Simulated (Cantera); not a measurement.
Input (Python, Cantera) and output of one run.

```python
import numpy as np
import cantera as ct

gas_names = [...]  # 93 gases of nasa_gas.yaml made of C, H, N, Ti
cond_names = """
    C(gr) C6H6(L) C7H8(L) C8H18(L),n-octa Ti(a) Ti(b) Ti(L) TiC(s) TiC(L) TiN(s) TiN(L)
""".split()


# ... load() reads the species with a 1 bar reference pressure and builds the phases ...
atoms = {
    'Ti(NMe2)4': {'Ti': 1, 'C': 8, 'H': 24, 'N': 4},
    'CH4': {'C': 1, 'H': 4},
    'N2': {'N': 2},
}
top_T = {'C(gr)': 4500}  # K; cautious upper limits of use, not melting points


# ... equilibrate(T, P, feed) seeds the gas with the atoms and calls Mixture.equilibrate('TP', solver="vcs", rtol=1e-11, max_steps=5000) ...
results = []
T = 1100  # K
P = 81000  # Pa
for m in [25, 47, 68, 90, 110, 130, 150, 180, 200, 220, 240, 260, 280]:
    feed = {'Ti(NMe2)4': 1, 'CH4': 1.6, 'N2': m}  # mol
    mix = equilibrate(T, P, feed)
    results.append((T, P, feed, dict(zip(mix.species_names, mix.species_moles))))
    x = sorted(zip(gas.X, gas.species_names), reverse=True)
    print(f"T = {T:g} K  P = {P:g} Pa  n(N2) = {m:g} mol  gas = {mix.phase_moles(0):.4g} mol")
    print("   x: " + "  ".join(f"{s} {v:.3e}" for v, s in x if v > 1e-05))
    print("   condensed (mol): " + ("  ".join(f"{mix.phase(i).name} {mix.phase_moles(i):.4g}"
          for i in range(1, mix.n_phases) if mix.phase_moles(i) > 1e-12) or "none"))
```

It prints:

```
T = 1100 K  P = 81000 Pa  n(N2) = 25 mol  gas = 41.54 mol
   x: N2 6.379e-01  H2 3.583e-01  CH4 3.734e-03  NH3 4.410e-05  HCN 1.063e-05
   condensed (mol): C(gr) 9.444  TiN(s) 1
T = 1100 K  P = 81000 Pa  n(N2) = 47 mol  gas = 63.6 mol
   x: N2 7.626e-01  H2 2.357e-01  CH4 1.616e-03  NH3 2.573e-05
   condensed (mol): C(gr) 9.497  TiN(s) 1
T = 1100 K  P = 81000 Pa  n(N2) = 68 mol  gas = 84.62 mol
   x: N2 8.213e-01  H2 1.778e-01  CH4 9.187e-04  NH3 1.748e-05
   condensed (mol): C(gr) 9.522  TiN(s) 1
T = 1100 K  P = 81000 Pa  n(N2) = 90 mol  gas = 106.6 mol
   x: N2 8.580e-01  H2 1.414e-01  CH4 5.810e-04  NH3 1.267e-05
   condensed (mol): C(gr) 9.537  TiN(s) 1
T = 1100 K  P = 81000 Pa  n(N2) = 110 mol  gas = 126.6 mol
   x: N2 8.804e-01  H2 1.192e-01  CH4 4.129e-04
   condensed (mol): C(gr) 9.547  TiN(s) 1
T = 1100 K  P = 81000 Pa  n(N2) = 130 mol  gas = 146.7 mol
   x: N2 8.967e-01  H2 1.030e-01  CH4 3.085e-04
   condensed (mol): C(gr) 9.554  TiN(s) 1
T = 1100 K  P = 81000 Pa  n(N2) = 150 mol  gas = 166.7 mol
   x: N2 9.090e-01  H2 9.071e-02  CH4 2.393e-04
   condensed (mol): C(gr) 9.559  TiN(s) 1
T = 1100 K  P = 81000 Pa  n(N2) = 180 mol  gas = 196.7 mol
   x: N2 9.229e-01  H2 7.693e-02  CH4 1.721e-04
   condensed (mol): C(gr) 9.565  TiN(s) 1
T = 1100 K  P = 81000 Pa  n(N2) = 200 mol  gas = 216.7 mol
   x: N2 9.300e-01  H2 6.986e-02  CH4 1.419e-04
   condensed (mol): C(gr) 9.568  TiN(s) 1
T = 1100 K  P = 81000 Pa  n(N2) = 220 mol  gas = 236.7 mol
   x: N2 9.359e-01  H2 6.398e-02  CH4 1.190e-04
   condensed (mol): C(gr) 9.571  TiN(s) 1
T = 1100 K  P = 81000 Pa  n(N2) = 240 mol  gas = 256.7 mol
   x: N2 9.409e-01  H2 5.901e-02  CH4 1.012e-04
   condensed (mol): C(gr) 9.573  TiN(s) 1
T = 1100 K  P = 81000 Pa  n(N2) = 260 mol  gas = 276.7 mol
   x: N2 9.451e-01  H2 5.476e-02  CH4 8.718e-05
   condensed (mol): C(gr) 9.574  TiN(s) 1
T = 1100 K  P = 81000 Pa  n(N2) = 280 mol  gas = 296.7 mol
   x: N2 9.488e-01  H2 5.108e-02  CH4 7.585e-05
   condensed (mol): C(gr) 9.576  TiN(s) 1
```

These are equilibrium values from Cantera (NASA tables, ideal gas, pure condensed phases), not measurements of a reactor. The feed counts by its element totals alone. TiN: taken at fixed stoichiometry.
